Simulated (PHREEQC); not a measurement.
PHREEQC input (ion-association model, wateq4f.dat):

```
SOLUTION_SPECIES
  PO4-3 + 3H+ = H3PO4  # constants of phreeqc.dat
    -log_k 21.721
    -delta_h -10.1 kJ
SOLUTION 1
  temp 25
  units mg/kgw
  pH 3.29
  pe 12.3
  Na 37.9
  K 154
  Ca 135
  Mg 89.5
  Cl 142
  S(6) 795 as SO4
  Zn 0.184
  P 4.75 as PO4
END
```

Output:

```
Initial solution 1.

-----------------------------Solution composition------------------------------

	Elements           Molality       Moles

	Ca                3.368e-03   3.368e-03
	Cl                4.005e-03   4.005e-03
	K                 3.938e-03   3.938e-03
	Mg                3.681e-03   3.681e-03
	Na                1.649e-03   1.649e-03
	P                 5.001e-05   5.001e-05
	S(6)              8.276e-03   8.276e-03
	Zn                2.815e-06   2.815e-06

----------------------------Description of solution----------------------------

                                       pH  =   3.290
                                       pe  =  12.300
                        Activity of water  =   1.000
                 Ionic strength (mol/kgw)  =   2.736e-02
                       Mass of water (kg)  =   1.000e+00
                 Total alkalinity (eq/kg)  =  -7.796e-04
                       Temperature (°C)  =  25.00
                  Electrical balance (eq)  =  -1.354e-04
 Percent error, 100*(Cat-|An|)/(Cat+|An|)  =  -0.42
                               Iterations  =   9
                                  Total H  = 1.110133e+02
                                  Total O  = 5.553952e+01

----------------------------Distribution of species----------------------------

                                               Log       Log       Log    mole V
   Species          Molality    Activity  Molality  Activity     Gamma  cm³/mol

   H+              5.843e-04   5.129e-04    -3.233    -3.290    -0.057      0.00
   OH-             2.297e-11   1.951e-11   -10.639   -10.710    -0.071     (0)
   H2O             5.551e+01   9.996e-01     1.744    -0.000     0.000     18.07
Ca            3.368e-03
   Ca+2            2.486e-03   1.363e-03    -2.605    -2.865    -0.261     (0)
   CaSO4           8.781e-04   8.837e-04    -3.056    -3.054     0.003     (0)
   CaHSO4+         3.106e-06   2.655e-06    -5.508    -5.576    -0.068     (0)
   CaH2PO4+        1.521e-06   1.309e-06    -5.818    -5.883    -0.065     (0)
   CaHPO4          3.375e-09   3.396e-09    -8.472    -8.469     0.003     (0)
   CaOH+           5.105e-13   4.410e-13   -12.292   -12.356    -0.064     (0)
   CaPO4-          1.820e-14   1.567e-14   -13.740   -13.805    -0.065     (0)
Cl            4.005e-03
   Cl-             4.005e-03   3.405e-03    -2.397    -2.468    -0.070     (0)
   ZnCl+           1.163e-08   9.915e-09    -7.934    -8.004    -0.069     (0)
   ZnCl2           3.513e-11   3.535e-11   -10.454   -10.452     0.003     (0)
   ZnOHCl          2.363e-13   2.377e-13   -12.627   -12.624     0.003     (0)
   ZnCl3-          1.585e-13   1.351e-13   -12.800   -12.869    -0.069     (0)
   ZnCl4-2         4.247e-16   2.306e-16   -15.372   -15.637    -0.265     (0)
H(0)          9.296e-35
   H2              4.648e-35   4.677e-35   -34.333   -34.330     0.003     (0)
K             3.938e-03
   K+              3.852e-03   3.275e-03    -2.414    -2.485    -0.070     (0)
   KSO4-           8.687e-05   7.475e-05    -4.061    -4.126    -0.065     (0)
   KHPO4-          3.371e-11   2.901e-11   -10.472   -10.537    -0.065     (0)
Mg            3.681e-03
   Mg+2            2.589e-03   1.441e-03    -2.587    -2.841    -0.254     (0)
   MgSO4           1.091e-03   1.098e-03    -2.962    -2.960     0.003     (0)
   MgH2PO4+        2.048e-06   1.762e-06    -5.689    -5.754    -0.065     (0)
   MgHPO4          4.823e-09   4.854e-09    -8.317    -8.314     0.003     (0)
   MgOH+           1.177e-11   1.020e-11   -10.929   -10.991    -0.062     (0)
   MgPO4-          2.596e-14   2.234e-14   -13.586   -13.651    -0.065     (0)
Na            1.649e-03
   Na+             1.622e-03   1.390e-03    -2.790    -2.857    -0.067     (0)
   NaSO4-          2.629e-05   2.263e-05    -4.580    -4.645    -0.065     (0)
   NaHPO4-         1.430e-11   1.231e-11   -10.845   -10.910    -0.065     (0)
O(0)          3.784e-24
   O2              1.892e-24   1.904e-24   -23.723   -23.720     0.003     (0)
P             5.001e-05
   H2PO4-          4.361e-05   3.753e-05    -4.360    -4.426    -0.065     (0)
   H3PO4           2.816e-06   2.834e-06    -5.550    -5.548     0.003     (0)
   MgH2PO4+        2.048e-06   1.762e-06    -5.689    -5.754    -0.065     (0)
   CaH2PO4+        1.521e-06   1.309e-06    -5.818    -5.883    -0.065     (0)
   HPO4-2          8.370e-09   4.543e-09    -8.077    -8.343    -0.265     (0)
   MgHPO4          4.823e-09   4.854e-09    -8.317    -8.314     0.003     (0)
   CaHPO4          3.375e-09   3.396e-09    -8.472    -8.469     0.003     (0)
   KHPO4-          3.371e-11   2.901e-11   -10.472   -10.537    -0.065     (0)
   NaHPO4-         1.430e-11   1.231e-11   -10.845   -10.910    -0.065     (0)
   MgPO4-          2.596e-14   2.234e-14   -13.586   -13.651    -0.065     (0)
   CaPO4-          1.820e-14   1.567e-14   -13.740   -13.805    -0.065     (0)
   PO4-3           1.579e-17   3.994e-18   -16.802   -17.399    -0.597     (0)
S(6)          8.276e-03
   SO4-2           6.000e-03   3.249e-03    -2.222    -2.488    -0.266     (0)
   MgSO4           1.091e-03   1.098e-03    -2.962    -2.960     0.003     (0)
   CaSO4           8.781e-04   8.837e-04    -3.056    -3.054     0.003     (0)
   HSO4-           1.894e-04   1.620e-04    -3.723    -3.791    -0.068     (0)
   KSO4-           8.687e-05   7.475e-05    -4.061    -4.126    -0.065     (0)
   NaSO4-          2.629e-05   2.263e-05    -4.580    -4.645    -0.065     (0)
   CaHSO4+         3.106e-06   2.655e-06    -5.508    -5.576    -0.068     (0)
   ZnSO4           8.187e-07   8.238e-07    -6.087    -6.084     0.003     (0)
   Zn(SO4)2-2      4.077e-08   2.176e-08    -7.390    -7.662    -0.273     (0)
Zn            2.815e-06
   Zn+2            1.944e-06   1.082e-06    -5.711    -5.966    -0.254     (0)
   ZnSO4           8.187e-07   8.238e-07    -6.087    -6.084     0.003     (0)
   Zn(SO4)2-2      4.077e-08   2.176e-08    -7.390    -7.662    -0.273     (0)
   ZnCl+           1.163e-08   9.915e-09    -7.934    -8.004    -0.069     (0)
   ZnCl2           3.513e-11   3.535e-11   -10.454   -10.452     0.003     (0)
   ZnOH+           2.705e-12   2.312e-12   -11.568   -11.636    -0.068     (0)
   ZnOHCl          2.363e-13   2.377e-13   -12.627   -12.624     0.003     (0)
   ZnCl3-          1.585e-13   1.351e-13   -12.800   -12.869    -0.069     (0)
   ZnCl4-2         4.247e-16   2.306e-16   -15.372   -15.637    -0.265     (0)
   Zn(OH)2         5.141e-17   5.173e-17   -16.289   -16.286     0.003     (0)
   Zn(OH)3-        3.731e-25   3.189e-25   -24.428   -24.496    -0.068     (0)
   Zn(OH)4-2       1.846e-34   9.850e-35   -33.734   -34.007    -0.273     (0)

------------------------------Saturation indices-------------------------------

  Phase               SI** log IAP   log K(298 K,   1 atm)

  Bianchite        -6.69     -8.46   -1.76  ZnSO4:6H2O
  Brucite         -13.10      3.74   16.84  Mg(OH)2
  Epsomite         -3.19     -5.33   -2.14  MgSO4:7H2O
  Goslarite        -6.50     -8.46   -1.96  ZnSO4:7H2O
  Gypsum           -0.77     -5.35   -4.58  CaSO4:2H2O
  H2(g)           -31.18    -34.33   -3.15  H2
  H2O(g)           -1.51     -0.00    1.51  H2O
  Halite           -6.91     -5.32    1.58  NaCl
  Hydroxyapatite  -22.77    -26.20   -3.42  Ca5(PO4)3OH
  Mirabilite       -7.09     -8.20   -1.11  Na2SO4:10H2O
  O2(g)           -20.83    -23.72   -2.89  O2
  Portlandite     -19.09      3.71   22.80  Ca(OH)2
  Thenardite       -8.02     -8.20   -0.18  Na2SO4
  Zincite(c)      -10.53      0.61   11.14  ZnO
  Zincosite       -11.46     -8.45    3.01  ZnSO4
  Zn(OH)2-a       -11.84      0.61   12.45  Zn(OH)2
  Zn(OH)2-b       -11.14      0.61   11.75  Zn(OH)2
  Zn(OH)2-c       -11.59      0.61   12.20  Zn(OH)2
  Zn(OH)2-e       -10.89      0.61   11.50  Zn(OH)2
  Zn(OH)2-g       -11.10      0.61   11.71  Zn(OH)2
  Zn2(OH)2SO4     -15.34     -7.84    7.50  Zn2(OH)2SO4
  Zn2(OH)3Cl      -19.73     -4.53   15.20  Zn2(OH)3Cl
  Zn3(PO4)2:4w    -20.66    -52.70  -32.04  Zn3(PO4)2:4H2O
  Zn3O(SO4)2      -35.31    -16.29   19.02  ZnO:2ZnSO4
  Zn4(OH)6SO4     -35.01     -6.61   28.40  Zn4(OH)6SO4
  Zn5(OH)8Cl2     -46.95     -8.45   38.50  Zn5(OH)8Cl2
  ZnCl2           -17.93    -10.90    7.03  ZnCl2
  ZnMetal         -56.32    -30.57   25.76  Zn
  ZnO(a)          -10.70      0.61   11.31  ZnO
  ZnSO4:H2O        -7.88     -8.45   -0.57  ZnSO4:H2O

**For a gas, SI = log10(fugacity). Fugacity = pressure * phi / 1 atm.
  For ideal gases, phi = 1.
```

This is a speciation only: nothing precipitates in the calculation. H3PO4, which wateq4f.dat lacks, is added to it with the constant of phreeqc.dat. The database has no phosphate complexes of Zn. Rows of some solids may be left out of the saturation table.
